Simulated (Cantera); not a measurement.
What does this Cantera script print?

```python
import numpy as np
import cantera as ct

gas_names = """
    C CF CF2 CF3 CF4 CH CHF3 CH2 CH2F2 CH3 CH3F CH4 C2 C2F2 C2F4 C2H C2HF C2H2,acetylene C2H2,vinylidene
    C2H3,vinyl C2H4 C2H5 C2H6 C3 C3H3,propargyl C3H4,allene C3H4,propyne C3H4,cyclo- C3H5,allyl
    C3H6,propylene C3H6,cyclo- C3H7,n-propyl C3H7,i-propyl C3H8 C4 C4H2 C4H4,1,3-cyclo- C4H6,butadiene
    C4H6,2-butyne C4H6,cyclo- C4H8,1-butene C4H8,cis2-buten C4H8,tr2-butene C4H8,isobutene C4H8,cyclo-
    C4H9,n-butyl C4H9,i-butyl C4H9,s-butyl C4H9,t-butyl C4H10,isobutane C4H10,n-butane C5 C5H6,1,3cyclo-
    C5H8,cyclo- C5H10,1-pentene C5H10,cyclo- C5H11,pentyl C5H11,t-pentyl C5H12,n-pentane C5H12,i-pentane
    CH3C(CH3)2CH3 C6H2 C6H5,phenyl C6H6 C6H10,cyclo- C6H12,1-hexene C6H12,cyclo- C6H13,n-hexyl
    C7H7,benzyl C7H8 C7H14,1-heptene C7H15,n-heptyl C7H16,n-heptane C8H8,styrene C8H10,ethylbenz
    C8H16,1-octene C8H17,n-octyl C8H18,isooctane C8H18,n-octane C9H19,n-nonyl C10H8,naphthale
    C10H21,n-decyl C12H9,o-bipheny C12H10,bipheny F F2 H HF H2 H2F2 H3F3 H4F4 H5F5 H6F6 H7F7 Si SiC SiC2
    SiC4H12 SiF SiF2 SiF3 SiF4 SiH SiHF3 SiH2 SiH2F2 SiH3 SiH3F SiH4 Si2 Si2C Si3
""".split()
cond_names = """
    C(gr) C6H6(L) C7H8(L) C8H18(L),n-octa Si(cr) Si(L) SiC(b)
""".split()


def load(file, names, dense=False):
    # The tables refer to 1 bar. Condensed volumes are neglected.
    table = {s.name: s for s in ct.Species.list_from_file(file)}
    out = []
    for n in names:
        d = dict(table[n].input_data)
        d["thermo"] = dict(d["thermo"], **{"reference-pressure": 1e5})
        if dense:
            d["equation-of-state"] = {"model": "constant-volume", "density": "1e6 g/cm^3"}
        out.append(ct.Species.from_dict(d))
    return out


gas = ct.Solution(thermo="ideal-gas", species=load("nasa_gas.yaml", gas_names))
cond = {s.name: ct.Solution(thermo="fixed-stoichiometry", species=[s], name=s.name)
        for s in load("nasa_condensed.yaml", cond_names, dense=True)}
atoms = {
    'C2F6': {'C': 2, 'F': 6},
    'Si': {'Si': 1},
    'H2': {'H': 2},
}
top_T = {'C(gr)': 4500, 'SiC(b)': 3050}  # K; cautious upper limits of use, not melting points


def equilibrate(T, P, feed):
    n = {}
    for name, mol in feed.items():
        for a, k in atoms[name].items():
            n[a] = n.get(a, 0.0) + k * mol
    gas.TPX = T, P, n
    mass = sum(n.values()) * gas.mean_molecular_weight
    gas.equilibrate("TP")
    valid = [c for c in cond.values() if c.min_temp <= T <= top_T.get(c.name, c.max_temp)]
    mix = ct.Mixture([(gas, mass / gas.mean_molecular_weight)] + [(c, 0.0) for c in valid])
    mix.T, mix.P = T, P
    mix.equilibrate("TP", solver="vcs", rtol=1e-11, max_steps=5000)
    return mix


results = []
feed = {'C2F6': 1, 'Si': 0.017, 'H2': 2}  # mol
T = 1225  # K
P = 1333.22  # Pa
mix = equilibrate(T, P, feed)
results.append((T, P, feed, dict(zip(mix.species_names, mix.species_moles))))
print(gas.report(threshold=1e-06))
for i in range(1, mix.n_phases):
    print(f"{mix.phase(i).name:16s} {mix.phase_moles(i):12.5e} mol")
```

Result:

```
       temperature   1225 K
          pressure   1333.2 Pa
           density   0.0036157 kg/m^3
  mean mol. weight   27.622 kg/kmol
   phase of matter   gas

                          1 kg             1 kmol
                     ---------------   ---------------
          enthalpy       -1.1396e+07        -3.148e+08  J
   internal energy       -1.1765e+07       -3.2498e+08  J
           entropy            9882.8        2.7299e+05  J/K
    Gibbs function       -2.3503e+07       -6.4921e+08  J
 heat capacity c_p            1410.3             38956  J/K
 heat capacity c_v            1109.3             30642  J/K

                      mass frac. Y      mole frac. X     chem. pot. / RT
                     ---------------   ---------------   ---------------
               CF4           0.34196           0.10733           -135.89
                HF            0.6438           0.88889           -54.409
              SiF4          0.014234         0.0037778           -209.45
     [ +110 minor]        4.2533e-06        2.0737e-06

C(gr)             1.51700e+00 mol
Si(cr)            0.00000e+00 mol
SiC(b)            0.00000e+00 mol
```

Equilibrium computed with Cantera from the NASA thermochemical tables; the gas is ideal and each condensed phase is pure. The feed counts by its element totals alone. Gases not in the tables: C2F6 and larger saturated fluorocarbons.
